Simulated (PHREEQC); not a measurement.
PHREEQC input (ion-association model, phreeqc.dat):

```
SOLUTION 1
  temp 35
  units mol/kgw
  pH 7 charge
  Br 0.18
  Cl 0.00016
  Ca 8e-05
  S(6) 0.00038
  Mn(2) 0.00038
END
```

Output:

```
Initial solution 1.

-----------------------------Solution composition------------------------------

	Elements           Molality       Moles

	Br                1.800e-01   1.800e-01
	Ca                8.000e-05   8.000e-05
	Cl                1.600e-04   1.600e-04
	Mn(2)             3.800e-04   3.800e-04
	S(6)              3.800e-04   3.800e-04

----------------------------Description of solution----------------------------

                                       pH  =   0.843      Charge balance
                                       pe  =   4.000
    Specific Conductance (µS/cm,  35°C)  = 75021
                        Density (g/cm³)  =   1.00402
                               Volume (L)  =   1.01057
                        Activity of water  =   0.994
                 Ionic strength (mol/kgw)  =   1.811e-01
                       Mass of water (kg)  =   1.000e+00
                 Total alkalinity (eq/kg)  =  -1.800e-01
                       Temperature (°C)  =  35.00
                  Electrical balance (eq)  =  -5.636e-17
 Percent error, 100*(Cat-|An|)/(Cat+|An|)  =  -0.00
                               Iterations  =   9
                                  Total H  = 1.111924e+02
                                  Total O  = 5.550774e+01

----------------------------Distribution of species----------------------------

                                               Log       Log       Log    mole V
   Species          Molality    Activity  Molality  Activity     Gamma  cm³/mol

   H+              1.797e-01   1.435e-01    -0.746    -0.843    -0.098      0.00
   OH-             2.037e-13   1.448e-13   -12.691   -12.839    -0.148     -3.24
   H2O             5.551e+01   9.939e-01     1.744    -0.003     0.000     18.12
Br            1.800e-01
   Br-             1.800e-01   1.258e-01    -0.745    -0.900    -0.155     25.28
Ca            8.000e-05
   Ca+2            7.983e-05   2.588e-05    -4.098    -4.587    -0.489    -17.12
   CaHSO4+         1.032e-07   7.711e-08    -6.986    -7.113    -0.127     (0)
   CaSO4           6.720e-08   7.007e-08    -7.173    -7.154     0.018      7.83
   CaOH+           3.982e-17   2.974e-17   -16.400   -16.527    -0.127     (0)
Cl            1.600e-04
   Cl-             1.599e-04   1.150e-04    -3.796    -3.939    -0.143     18.65
   MnCl+           7.946e-08   5.893e-08    -7.100    -7.230    -0.130     -0.87
   MnCl2           2.837e-12   2.958e-12   -11.547   -11.529     0.018     75.17
   MnCl3-          1.263e-16   9.368e-17   -15.899   -16.028    -0.130     43.85
H(0)          2.540e-13
   H2              1.270e-13   1.324e-13   -12.896   -12.878     0.018     28.60
Mn(2)         3.800e-04
   Mn+2            3.796e-04   1.258e-04    -3.421    -3.900    -0.480    -17.53
   MnSO4           3.655e-07   3.810e-07    -6.437    -6.419     0.018     18.68
   MnCl+           7.946e-08   5.893e-08    -7.100    -7.230    -0.130     -0.87
   MnCl2           2.837e-12   2.958e-12   -11.547   -11.529     0.018     75.17
   MnOH+           6.644e-14   4.928e-14   -13.178   -13.307    -0.130     (0)
   MnCl3-          1.263e-16   9.368e-17   -15.899   -16.028    -0.130     43.85
   Mn(OH)3-        8.929e-37   6.622e-37   -36.049   -36.179    -0.130     (0)
O(0)          0.000e+00
   O2              0.000e+00   0.000e+00   -63.525   -63.507     0.018     31.10
S(6)          3.800e-04
   HSO4-           3.319e-04   2.479e-04    -3.479    -3.606    -0.127     41.20
   SO4-2           4.759e-05   1.416e-05    -4.323    -4.849    -0.526     17.11
   MnSO4           3.655e-07   3.810e-07    -6.437    -6.419     0.018     18.68
   CaHSO4+         1.032e-07   7.711e-08    -6.986    -7.113    -0.127     (0)
   CaSO4           6.720e-08   7.007e-08    -7.173    -7.154     0.018      7.83

------------------------------Saturation indices-------------------------------

  Phase               SI** log IAP   log K(308 K,   1 atm)

  Gypsum           -4.85     -9.44   -4.59  CaSO4:2H2O
  H2(g)            -9.76    -12.88   -3.12  H2
  H2O(g)           -1.26     -0.00    1.26  H2O
  Hausmannite     -55.60      3.03   58.64  Mn3O4
  Manganite       -22.72      2.62   25.34  MnOOH
  O2(g)           -60.55    -63.51   -2.96  O2
  Pyrochroite     -17.42     -2.22   15.20  Mn(OH)2
  Pyrolusite      -32.37      7.46   39.83  MnO2:H2O

**For a gas, SI = log10(fugacity). Fugacity = pressure * phi / 1 atm.
  For ideal gases, phi = 1.
```

Precipitation was switched off in this run. Complexes and solids missing from the database can't appear. Rows of some solids may be left out of the saturation table. The pe isn't typed and stays at its default of 4, so the indices of metals, sulfur and redox gases mean little. Solids whose constants lack an enthalpy keep their 25 °C log K in the table.
